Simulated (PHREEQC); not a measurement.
PHREEQC input (ion-association model, phreeqc.dat):

```
SOLUTION 1
  temp 25
  units mol/kgw
  pH 7 charge
  C(4) 0.18
  K 0.18
  P 0.00094
  Na 0.00276
  Cl 0.00088
END
```

Output:

```
Initial solution 1.

-----------------------------Solution composition------------------------------

	Elements           Molality       Moles

	C(4)              1.800e-01   1.800e-01
	Cl                8.800e-04   8.800e-04
	K                 1.800e-01   1.800e-01
	Na                2.760e-03   2.760e-03
	P                 9.400e-04   9.400e-04

----------------------------Description of solution----------------------------

                                       pH  =   8.084      Charge balance
                                       pe  =   4.000
    Specific Conductance (µS/cm,  25°C)  = 17096
                        Density (g/cm³)  =   1.00888
                               Volume (L)  =   1.00921
                        Activity of water  =   0.994
                 Ionic strength (mol/kgw)  =   1.857e-01
                       Mass of water (kg)  =   1.000e+00
                 Total alkalinity (eq/kg)  =   1.809e-01
                       Total CO2 (mol/kg)  =   1.800e-01
                       Temperature (°C)  =  25.00
                  Electrical balance (eq)  =   4.594e-14
 Percent error, 100*(Cat-|An|)/(Cat+|An|)  =   0.00
                               Iterations  =   8
                                  Total H  = 1.111887e+02
                                  Total O  = 5.604763e+01

----------------------------Distribution of species----------------------------

                                               Log       Log       Log    mole V
   Species          Molality    Activity  Molality  Activity     Gamma  cm³/mol

   OH-             1.711e-06   1.220e-06    -5.767    -5.914    -0.147     -3.53
   H+              1.030e-08   8.244e-09    -7.987    -8.084    -0.097      0.00
   H2O             5.551e+01   9.938e-01     1.744    -0.003     0.000     18.07
C(4)          1.800e-01
   HCO3-           1.751e-01   1.315e-01    -0.757    -0.881    -0.125     25.49
   CO3-2           2.355e-03   7.478e-04    -2.628    -3.126    -0.498     -3.68
   CO2             2.349e-03   2.452e-03    -2.629    -2.611     0.019     34.43
   NaHCO3          1.376e-04   1.436e-04    -3.861    -3.843     0.019      1.80
   NaCO3-          3.609e-05   2.705e-05    -4.443    -4.568    -0.125      0.22
   (CO2)2          1.057e-07   1.103e-07    -6.976    -6.957     0.019     68.87
Cl            8.800e-04
   Cl-             8.800e-04   6.345e-04    -3.056    -3.198    -0.142     18.44
H(0)          9.220e-28
   H2              4.610e-28   4.811e-28   -27.336   -27.318     0.019     28.61
K             1.800e-01
   K+              1.799e-01   1.291e-01    -0.745    -0.889    -0.144      9.33
   KHPO4-          8.317e-05   6.243e-05    -4.080    -4.205    -0.125     38.70
Na            2.760e-03
   Na+             2.585e-03   1.943e-03    -2.588    -2.712    -0.124     -0.95
   NaHCO3          1.376e-04   1.436e-04    -3.861    -3.843     0.019      1.80
   NaCO3-          3.609e-05   2.705e-05    -4.443    -4.568    -0.125      0.22
   NaHPO4-         1.252e-06   9.395e-07    -5.903    -6.027    -0.125     46.82
   NaOH            2.271e-19   2.370e-19   -18.644   -18.625     0.019     (0)
O(0)          3.408e-38
   O2              1.704e-38   1.779e-38   -37.769   -37.750     0.019     30.40
P             9.400e-04
   HPO4-2          8.115e-04   2.480e-04    -3.091    -3.605    -0.515      8.22
   KHPO4-          8.317e-05   6.243e-05    -4.080    -4.205    -0.125     38.70
   H2PO4-          4.387e-05   3.293e-05    -4.358    -4.482    -0.125     33.79
   NaHPO4-         1.252e-06   9.395e-07    -5.903    -6.027    -0.125     46.82
   PO4-3           2.485e-07   1.356e-08    -6.605    -7.868    -1.263    -20.03
   H3PO4           3.830e-11   3.997e-11   -10.417   -10.398     0.019     47.41

------------------------------Saturation indices-------------------------------

  Phase               SI** log IAP   log K(298 K,   1 atm)

  CO2(g)           -1.14     -2.61   -1.47  CO2
  H2(g)           -24.22    -27.32   -3.10  H2
  H2O(g)           -1.51     -0.00    1.50  H2O
  Halite           -7.48     -5.91    1.57  NaCl
  O2(g)           -34.86    -37.75   -2.89  O2
  Sylvite          -4.99     -4.09    0.90  KCl

**For a gas, SI = log10(fugacity). Fugacity = pressure * phi / 1 atm.
  For ideal gases, phi = 1.
```

No solid was allowed to form. Rows of some solids may be left out of the saturation table. The pe isn't typed and stays at its default of 4, so the indices of metals, sulfur and redox gases mean little.
